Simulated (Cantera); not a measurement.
Source: NASA polynomial tables (part measured, part estimated), evaluated in Cantera. Values are per mole of reaction as written; species without (g) are pure solids or liquids, kept so even where they would boil at 1 bar. NbO: taken at fixed stoichiometry.

2 NO(g) + 2 NbO = 2 NbO2(g) + N2(g)

```csv
T (K),ΔH° (kJ),ΔS° (J/K),ΔG° (kJ),log10 K
1500,224.7,182.9,-49.6,1.73
1525,223.8,182.3,-54.2,1.86
1550,222.9,181.7,-58.7,1.98
1575,___,___,___,___
1600,___,___,___,___
```

Problem. Fill in the missing entries.

Solution. 
- 1575, ΔH° (kJ): 222.0
- 1575, ΔS° (J/K): 181.1
- 1575, ΔG° (kJ): -63.3
- 1575, log10 K: 2.10
- 1600, ΔH° (kJ): 221.1
- 1600, ΔS° (J/K): 180.6
- 1600, ΔG° (kJ): -67.8
- 1600, log10 K: 2.21
